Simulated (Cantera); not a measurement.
Source: NASA polynomial tables (part measured, part estimated), evaluated in Cantera. Values are per mole of reaction as written; species without (g) are pure solids or liquids, kept so even where they would boil at 1 bar.

BN + 3 H(g) ⇌ NH3(g) + B

| T (K) | ΔH° (kJ) | ΔS° (J/K) | ΔG° (kJ) | log10 K |
|---|---|---|---|---|
| 300 | ___ | ___ | ___ | ___ |
| 598 | -459.1 | -183.9 | -349.1 | 30.50 |
| 648 | -460.7 | -186.4 | -339.9 | 27.40 |
| 698 | ___ | ___ | ___ | ___ |
| 748 | -463.6 | -190.7 | -321.0 | 22.42 |
| 798 | -465.1 | -192.6 | -311.4 | 20.39 |
| 848 | -466.5 | -194.3 | -301.8 | 18.59 |
| 898 | ___ | ___ | ___ | ___ |
| 948 | -469.2 | -197.3 | -282.2 | 15.55 |

Task: What belongs in the gaps?

Result: 
- 300, ΔH° (kJ): -449.1
- 300, ΔS° (J/K): -160.6
- 300, ΔG° (kJ): -400.9
- 300, log10 K: 69.80
- 698, ΔH° (kJ): -462.2
- 698, ΔS° (J/K): -188.6
- 698, ΔG° (kJ): -330.5
- 698, log10 K: 24.73
- 898, ΔH° (kJ): -467.9
- 898, ΔS° (J/K): -195.8
- 898, ΔG° (kJ): -292.0
- 898, log10 K: 16.99
